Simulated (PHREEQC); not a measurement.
Part of a PHREEQC output (ion-association model, wateq4f.dat) (species under 1e-09 mol/kgw left out):

```
Initial solution 1.

-----------------------------Solution composition------------------------------

	Elements           Molality       Moles

	As(5)             7.300e-04   7.300e-04
	Ca                3.200e-03   3.200e-03
	Cl                6.400e-03   6.400e-03
	Na                1.460e-03   1.460e-03
	P                 8.800e-04   8.800e-04

----------------------------Description of solution----------------------------

                                       pH  =   3.941      Charge balance
                                       pe  =   4.000
                        Activity of water  =   1.000
                 Ionic strength (mol/kgw)  =   1.111e-02
                       Mass of water (kg)  =   1.000e+00
                 Total alkalinity (eq/kg)  =  -1.500e-04
                       Temperature (°C)  =  20.00
                  Electrical balance (eq)  =   3.117e-17
 Percent error, 100*(Cat-|An|)/(Cat+|An|)  =   0.00
                               Iterations  =  10
                                  Total H  = 1.110158e+02
                                  Total O  = 5.551266e+01

----------------------------Distribution of species----------------------------

                                               Log       Log       Log    mole V
   Species          Molality    Activity  Molality  Activity     Gamma  cm³/mol

   H+              1.258e-04   1.146e-04    -3.900    -3.941    -0.041      0.00
   H2O             5.551e+01   9.998e-01     1.744    -0.000     0.000     18.05
As(5)         7.300e-04
   H2AsO4-         7.155e-04   6.428e-04    -3.145    -3.192    -0.047     (0)
   H3AsO4          1.396e-05   1.400e-05    -4.855    -4.854     0.001     (0)
   HAsO4-2         5.827e-07   3.796e-07    -6.235    -6.421    -0.186     (0)
Ca            3.200e-03
   Ca+2            3.160e-03   2.088e-03    -2.500    -2.680    -0.180     (0)
   CaH2PO4+        4.006e-05   3.612e-05    -4.397    -4.442    -0.045     (0)
   CaHPO4          4.078e-07   4.089e-07    -6.390    -6.388     0.001     (0)
Cl            6.400e-03
   Cl-             6.400e-03   5.738e-03    -2.194    -2.241    -0.047     (0)
Na            1.460e-03
   Na+             1.460e-03   1.313e-03    -2.836    -2.882    -0.046     (0)
   NaHPO4-         1.116e-09   1.006e-09    -8.953    -8.997    -0.045     (0)
P             8.800e-04
   H2PO4-          8.271e-04   7.458e-04    -3.082    -3.127    -0.045     (0)
   CaH2PO4+        4.006e-05   3.612e-05    -4.397    -4.442    -0.045     (0)
   H3PO4           1.181e-05   1.184e-05    -4.928    -4.927     0.001     (0)
   HPO4-2          5.970e-07   3.928e-07    -6.224    -6.406    -0.182     (0)
   CaHPO4          4.078e-07   4.089e-07    -6.390    -6.388     0.001     (0)
   NaHPO4-         1.116e-09   1.006e-09    -8.953    -8.997    -0.045     (0)

------------------------------Saturation indices-------------------------------

  Phase               SI** log IAP   log K(293 K,   1 atm)

  As2O5(cr)       -18.03     -9.71    8.32  As2O5
  Ca3(AsO4)2:4w   -17.50    -36.41  -18.91  Ca3(AsO4)2:4H2O
  H2(g)           -15.88    -19.01   -3.13  H2
  H2O(g)           -1.64     -0.00    1.64  H2O
  Halite           -6.69     -5.12    1.57  NaCl
  Hydroxyapatite  -13.89    -16.86   -2.97  Ca5(PO4)3OH
  O2(g)           -53.15    -56.00   -2.85  O2
  Portlandite     -17.99      5.20   23.19  Ca(OH)2

**For a gas, SI = log10(fugacity). Fugacity = pressure * phi / 1 atm.
  For ideal gases, phi = 1.
```

What share of the Ca does its main species hold, and what mean charge does dissolved Ca carry?

Ca+2 holds 99 % of the Ca; over all its species the charge per Ca is 1.99.

This is a speciation only: nothing precipitates in the calculation. Complexes and solids missing from the database can't appear. H3PO4, which wateq4f.dat lacks, is added to it with the constant of phreeqc.dat. The database has no arsenate complexes of Ca. Rows of some solids may be left out of the saturation table. The pe isn't typed and stays at its default of 4, so the indices of metals, sulfur and redox gases mean little.
